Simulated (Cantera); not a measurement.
Charge: 1 mol TiCl4, 0.76 mol NH3, 96 mol H2, at 2125 K and 0.100 bar.

These are equilibrium values from Cantera (NASA tables, ideal gas, pure condensed phases), not measurements of a reactor. Candidate condensed phases: NH4Cl, Ti, TiCl2, TiCl3, TiCl4, TiN; 17 gas species. The tables' values for TiCl2 are old estimates; treat these amounts as uncertain. TiN: taken at fixed stoichiometry. Equilibrium is a limit: real reactors are often held back by kinetics, nucleation or transport.

Q: What is the equilibrium state?

A: x(H2): 0.951
x(HCl): 0.0336
x(H): 0.0112
x(TiCl2): 0.00239
x(TiCl): 0.000403
x(N2): 0.000388
x(TiCl3): 0.000360
x(Cl): 0.000290
x(Ti): 3.30e-5
n(TiN(s)): 0.683 mol
gas amount: 99.76 mol
log10 activity of Ti(l) (absent): -1.15
log10 activity of TiCl4(l) (absent): -8.90
